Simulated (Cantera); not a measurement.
Feed: 1 mol acetone, 0.47 mol NH3, held at 2327 °C and 0.133 bar.

Equilibrium computed with Cantera from the NASA thermochemical tables; the gas is ideal and each condensed phase is pure. The feed counts by its element totals alone. Kinetics and transport are ignored.

```
species              before    after
-----------------  --------  -------
H2                    0.657    0.686
CO                    0.194    0.197
H                    0.0852   0.0570
C2H2 (acetylene)     0.0106  0.00742
HCN                  0.0141   0.0117
N2                   0.0375   0.0397
C3                  1.66e-5  3.73e-6
C2H                0.000122  4.43e-5
CN                 0.000121  5.62e-5
C4H2                7.15e-5  3.32e-5
C2H2 (vinylidene)   1.15e-5  5.78e-6
HNC                 0.00185  0.00137
C(graphite), mol       1.80     1.86
```
Gas species are given as mole fractions.

### Question
Which change was made?
(A) temperature from 2327 °C to 2227 °C
(B) temperature from 2327 °C to 777 °C
(C) pressure from 0.133 bar to 10.0 mbar
(D) NH3 from 0.47 to 0.17 mol

### Answer
A, temperature from 2327 °C to 2227 °C
